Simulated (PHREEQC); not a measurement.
Part of a PHREEQC output (ion-association model, phreeqc.dat) (species under 1e-09 mol/kgw left out):

```
Initial solution 1.

-----------------------------Solution composition------------------------------

	Elements           Molality       Moles

	F                 1.307e-01   1.307e-01
	Si                5.300e-05   5.300e-05
	Tma               3.450e-04   3.450e-04

----------------------------Description of solution----------------------------

                                       pH  =   1.979      Charge balance
                                       pe  =   4.000
    Specific Conductance (µS/cm,  25°C)  = 4165
                        Density (g/cm³)  =   0.99817
                               Volume (L)  =   1.00447
                        Activity of water  =   0.998
                 Ionic strength (mol/kgw)  =   1.197e-02
                       Mass of water (kg)  =   1.000e+00
                 Total alkalinity (eq/kg)  =  -1.303e-01
                       Temperature (°C)  =  25.00
                  Electrical balance (eq)  =  -2.436e-13
 Percent error, 100*(Cat-|An|)/(Cat+|An|)  =  -0.00
                               Iterations  =  17
                                  Total H  = 1.111425e+02
                                  Total O  = 5.550622e+01

----------------------------Distribution of species----------------------------

                                               Log       Log       Log    mole V
   Species          Molality    Activity  Molality  Activity     Gamma  cm³/mol

   H+              1.158e-02   1.050e-02    -1.936    -1.979    -0.042      0.00
   H2O             5.551e+01   9.976e-01     1.744    -0.001     0.000     18.07
F             1.307e-01
   HF              1.149e-01   1.152e-01    -0.940    -0.938     0.001     12.50
   F-              8.199e-03   7.314e-03    -2.086    -2.136    -0.050     -1.24
   HF2-            3.616e-03   3.234e-03    -2.442    -2.490    -0.048     22.13
   SiF6-2          5.300e-05   3.428e-05    -4.276    -4.465    -0.189     42.87
Si            5.300e-05
   SiF6-2          5.300e-05   3.428e-05    -4.276    -4.465    -0.189     42.87
Tma           3.450e-04
   Tma+            3.450e-04   3.083e-04    -3.462    -3.511    -0.049     (0)

------------------------------Saturation indices-------------------------------

  Phase               SI** log IAP   log K(298 K,   1 atm)

  Chalcedony      -10.37    -13.92   -3.55  SiO2
  H2(g)           -12.01    -15.11   -3.10  H2
  H2O(g)           -1.50     -0.00    1.50  H2O
  O2(g)           -59.28    -62.17   -2.89  O2
  Quartz           -9.94    -13.92   -3.98  SiO2
  SiO2(a)         -11.21    -13.92   -2.71  SiO2

**For a gas, SI = log10(fugacity). Fugacity = pressure * phi / 1 atm.
  For ideal gases, phi = 1.
```

Q: What share of the F does its main species hold, and what mean charge does dissolved F carry?

A: HF holds 88 % of the F; over all its species the charge per F is -0.09.

This is a speciation only: nothing precipitates in the calculation. Species that the database lacks are ignored. (CH3)4N+ isn't in the database: it is added as a free cation with an ion size of 4 Å. SiF6-2 is the database's only silicon fluoride. Rows of some solids may be left out of the saturation table. The pe isn't typed and stays at its default of 4, so the indices of metals, sulfur and redox gases mean little. The printed conductance leaves out ions that have no diffusion coefficient in the database.
